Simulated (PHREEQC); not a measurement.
PHREEQC input (Pitzer model, pitzer.dat):

```
SOLUTION 1
  temp 25
  units mol/kgw
  pH 7 charge
  Br 0.078
  Cl 0.00092
  Na 0.00092
END
```

Output (species under 1e-12 mol/kgw left out):

```
Initial solution 1.

-----------------------------Solution composition------------------------------

	Elements           Molality       Moles

	Br                7.800e-02   7.800e-02
	Cl                9.200e-04   9.200e-04
	Na                9.200e-04   9.200e-04

----------------------------Description of solution----------------------------

                                       pH  =   1.185      Charge balance
                                       pe  =   4.000
    Specific Conductance (µS/cm,  25°C)  = 28185
                        Density (g/cm³)  =   1.00143
                               Volume (L)  =   1.00492
                        Activity of water  =   0.997
                 Ionic strength (mol/kgw)  =   7.892e-02
                       Mass of water (kg)  =   1.000e+00
                 Total alkalinity (eq/kg)  =  -7.800e-02
                       Temperature (°C)  =  25.00
                  Electrical balance (eq)  =  -3.737e-14
 Percent error, 100*(Cat-|An|)/(Cat+|An|)  =  -0.00
                               Iterations  =  10
                         Gamma iterations  =   3
                      Osmotic coefficient  =   0.94916
                         Density of water  =   0.99704
                                  Total H  = 1.110904e+02
                                  Total O  = 5.550622e+01

----------------------------Distribution of species----------------------------

                                                    MacInnes  MacInnes
                                MacInnes       Log       Log       Log    mole V
   Species          Molality    Activity  Molality  Activity     Gamma  cm³/mol

   H+              7.800e-02   6.529e-02    -1.108    -1.185    -0.077      0.00
   H2O             5.551e+01   9.973e-01     1.744    -0.001     0.000     18.07
Br            7.800e-02
   Br-             7.800e-02   6.179e-02    -1.108    -1.209    -0.101     24.89
Cl            9.200e-04
   Cl-             9.200e-04   7.218e-04    -3.036    -3.142    -0.105     18.31
Na            9.200e-04
   Na+             9.200e-04   7.560e-04    -3.036    -3.121    -0.085     -1.14

------------------------------Saturation indices-------------------------------

  Phase               SI** log IAP   log K(298 K,   1 atm)

  H2O(g)           -1.50     -0.00    1.50  H2O
  Halite           -7.84     -6.26    1.58  NaCl

**For a gas, SI = log10(fugacity). Fugacity = pressure * phi / 1 atm.
  For ideal gases, phi = 1.
```

No solid was allowed to form. Rows of some solids may be left out of the saturation table. The pe isn't typed and stays at its default of 4, so the indices of metals, sulfur and redox gases mean little.
